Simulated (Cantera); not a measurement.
An adiabatic, constant-pressure homogeneous reactor starts with C2H4 : O2 : N2 = 1 : 4.92 : 14.8 (molar parts), equivalence ratio 0.61, at 1498 K and 1.78 atm.

Model: GRI-Mech 3.0 (53 species, 325 reactions), integrated in Cantera. GRI-Mech 3.0 was tuned for natural gas; its chemistry of ethylene as a main component is partial and can be far from experiment.

Q: Predict: time of steepest temperature rise; temperature at 0.200 s; equilibrium temperature; x(O2) at 0.200 s; x(HCO) at 0.200 s; x(CO) at 0.200 s; x(N2O) at 0.200 s.

A: 
```json
{
 "time_of_steepest_temperature_rise": "21.2 µs",
 "temperature at 0.200 s": "2726 K",
 "equilibrium_temperature": "2726 K",
 "x(O2) at 0.200 s": "0.0848 (gas-phase equilibrium 0.0848)",
 "x(HCO) at 0.200 s": "1.08e-8 (gas-phase equilibrium 1.08e-8)",
 "x(CO) at 0.200 s": "0.0209 (gas-phase equilibrium 0.0209)",
 "x(N2O) at 0.200 s": "1.38e-6 (gas-phase equilibrium 1.38e-6)"
}
```
